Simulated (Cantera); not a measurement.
**Reactions in the system Al-N-O**

Standard-state values (1 bar) from the NASA 1993 polynomials, evaluated with Cantera. Values are per mole of reaction as written; species without (g) are pure solids or liquids, kept so even where they would boil at 1 bar.

O3(g) + 6 AlN ⇌ 3 N2O(g) + 6 Al

| T (K) | ΔH° (kJ) | ΔS° (J/K) | ΔG° (kJ) | log10 K |
|---|---|---|---|---|
| 1175 | 2084.7 | 556.4 | 1430.9 | -63.61 |
| 1375 | 2086.2 | 557.6 | 1319.5 | -50.12 |
| 1575 | 2087.4 | 558.4 | 1207.8 | -40.06 |
| 1775 | 2088.0 | 558.8 | 1096.1 | -32.26 |
| 1975 | 2088.1 | 558.9 | 984.3 | -26.03 |
| 2175 | 2087.4 | 558.5 | 872.6 | -20.96 |
| 2375 | 2085.8 | 557.8 | 760.9 | -16.74 |
